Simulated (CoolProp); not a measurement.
The fluid at 298.15 K and 12.9 MPa flows at 0.057 m/s in a round tube of 25 mm bore and 1.5 µm roughness, fully developed (64/Re and Nu = 3.66 if laminar; Colebrook and Gnielinski if turbulent). The same conditions are run with several fluids, on thermodynamics alone (safety and materials aside).

Computed with CoolProp (reference Helmholtz-energy equation of state of each fluid (propane: Lemmon 2009; isobutane: Bücker 2006; o-xylene: Zhou 2012; n-dodecane: Lemmon 2004; R227EA: Lemmon 2016)).

**Question.** Rank propane, isobutane, o-xylene, n-dodecane, R227EA by Reynolds number, highest first.

**Answer.** R227EA (6760), propane (6280), isobutane (4480), o-xylene (1490), n-dodecane (677)

| fluid | Darcy friction factor | pressure drop (Pa/m) | heat-transfer coefficient (W/(m² K)) | mass flow (kg/h) |
|---|---|---|---|---|
| propane | 0.0351 | 1.19 | 149 | 52.4 |
| isobutane | 0.0387 | 1.44 | 116 | 57.7 |
| o-xylene | 0.0428 | 2.46 | 19.7 | 89.1 |
| n-dodecane | 0.0945 | 4.63 | 20.4 | 76.0 |
| R227EA | 0.0344 | 3.27 | 128 | 147 |

Transport values come from each fluid's own correlations; those of R227EA are estimates that may be off by 10 % or more.
